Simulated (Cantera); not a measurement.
Charge: 1 mol Ti(NMe2)4, 2.5 mol NH3, at 1200 K and 0.000640 bar.

Cantera equilibrium calculation (NASA polynomials, part measured and part estimated; ideal gas, pure solids and liquids). Candidate condensed phases: C, C6H6, C7H8, C8H18, Ti, TiC, TiN; 93 gas species. The feed counts by its element totals alone. TiN: taken at fixed stoichiometry. Kinetics and transport are ignored.

### Question
What is the equilibrium state?

### Answer
```
Property                             Result
--------------------------------  ---------
x(H2)                                 0.851
x(N2)                                 0.149
x(HCN)                              2.65e-5
x(CH4)                              7.33e-6
x(H)                                7.20e-6
n(C(graphite))                     8.00 mol
n(TiN(s))                          1.00 mol
gas amount                        18.50 mol
log10 activity of Ti(β) (absent)      -7.75
```
